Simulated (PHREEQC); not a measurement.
Part of a PHREEQC output (ion-association model, phreeqc.dat) (species under 1e-09 mol/kgw left out):

```
Initial solution 1.

-----------------------------Solution composition------------------------------

	Elements           Molality       Moles

	B                 1.600e-03   1.600e-03
	Cu(2)             2.200e-01   2.200e-01
	F                 6.400e-03   6.400e-03
	N(5)              4.400e-01   4.400e-01

----------------------------Description of solution----------------------------

                                       pH  =   2.691      Charge balance
                                       pe  =   4.000
    Specific Conductance (µS/cm,  25°C)  = 33279
                        Density (g/cm³)  =   1.03033
                               Volume (L)  =   1.01080
                        Activity of water  =   0.989
                 Ionic strength (mol/kgw)  =   6.610e-01
                       Mass of water (kg)  =   1.000e+00
                 Total alkalinity (eq/kg)  =  -6.400e-03
                       Temperature (°C)  =  25.00
                  Electrical balance (eq)  =   9.985e-14
 Percent error, 100*(Cat-|An|)/(Cat+|An|)  =   0.00
                               Iterations  =  12
                                  Total H  = 1.110199e+02
                                  Total O  = 5.682914e+01

----------------------------Distribution of species----------------------------

                                               Log       Log       Log    mole V
   Species          Molality    Activity  Molality  Activity     Gamma  cm³/mol

   H+              2.696e-03   2.037e-03    -2.569    -2.691    -0.122      0.00
   H2O             5.551e+01   9.887e-01     1.744    -0.005     0.000     18.07
B             1.600e-03
   H3BO3           9.030e-04   1.051e-03    -3.044    -2.978     0.066     39.23
   BF4-            5.436e-04   4.053e-04    -3.265    -3.392    -0.128     (0)
   BF3OH-          9.340e-05   6.962e-05    -4.030    -4.157    -0.128     (0)
   BF2(OH)2-       5.962e-05   4.444e-05    -4.225    -4.352    -0.128     (0)
   BF(OH)3-        3.894e-07   2.903e-07    -6.410    -6.537    -0.128     (0)
Cu(2)         2.200e-01
   Cu+2            2.191e-01   5.051e-02    -0.659    -1.297    -0.637    -25.32
   CuF+            8.551e-04   6.375e-04    -3.068    -3.196    -0.128     (0)
   CuOH+           3.890e-07   2.452e-07    -6.410    -6.611    -0.200     (0)
   Cu2(OH)2+2      8.518e-08   2.630e-08    -7.070    -7.580    -0.510     (0)
F             6.400e-03
   HF              1.819e-03   2.118e-03    -2.740    -2.674     0.066     12.50
   F-              1.136e-03   6.935e-04    -2.945    -3.159    -0.214     -0.58
   CuF+            8.551e-04   6.375e-04    -3.068    -3.196    -0.128     (0)
   BF4-            5.436e-04   4.053e-04    -3.265    -3.392    -0.128     (0)
   BF3OH-          9.340e-05   6.962e-05    -4.030    -4.157    -0.128     (0)
   BF2(OH)2-       5.962e-05   4.444e-05    -4.225    -4.352    -0.128     (0)
   HF2-            7.562e-06   5.637e-06    -5.121    -5.249    -0.128     22.80
   BF(OH)3-        3.894e-07   2.903e-07    -6.410    -6.537    -0.128     (0)
N(5)          4.400e-01
   NO3-            4.400e-01   2.590e-01    -0.357    -0.587    -0.230     30.28

------------------------------Saturation indices-------------------------------

  Phase               SI** log IAP   log K(298 K,   1 atm)

  H2(g)           -13.43    -16.53   -3.10  H2
  H2O(g)           -1.51     -0.00    1.50  H2O
  O2(g)           -56.43    -59.33   -2.89  O2

**For a gas, SI = log10(fugacity). Fugacity = pressure * phi / 1 atm.
  For ideal gases, phi = 1.
```

### Question
What share of the F does its main species hold, and what mean charge does dissolved F carry?

### Answer
BF4- holds 34 % of the F; over all its species the charge per F is -0.15.

Precipitation was switched off in this run. Real BF4- forms and hydrolyses slowly; the run takes it at equilibrium. Rows of some solids may be left out of the saturation table. The pe isn't typed and stays at its default of 4, so the indices of metals, sulfur and redox gases mean little.
